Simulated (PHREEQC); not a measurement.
Solution A (0.18 mol KOH and 0.19 mol (CH3)4NCl per kg of water) is mixed with solution B (0.0017 mol/kgw HCl, 0.00036 mol/kgw MgSO4 and 0.0012 mol/kgw NaCl) at 43 °C; shares are by mass of water, 1 kg in all. Oxygen alone is held at its pressure in air (log pO2 = -0.68). No CO2 enters from the air. The run lets Brucite, Halite, Mirabilite, Epsomite precipitate or redissolve, and no other solid.

The series has 11 steps of share of solution B, from 0 to 1.

The numbers come from PHREEQC with the ion-association model, wateq4f.dat.

### Question
Which solids form, in which order, and at which step of the series does each first stand?

### Answer
Brucite from share of solution B = 0.1 (pH 12.49), last present at share of solution B = 0.9.

### Question
Between which two steps does the pH jump most, and from what to what?

### Answer
Between share of solution B = 0.9 and 1: from 11.58 to 2.81.

(CH3)4N+ isn't in the database: it is added as a free cation with an ion size of 4 Å. Away from 25 °C the constants follow the database's enthalpies or fits; those with neither stay at their 25 °C values.
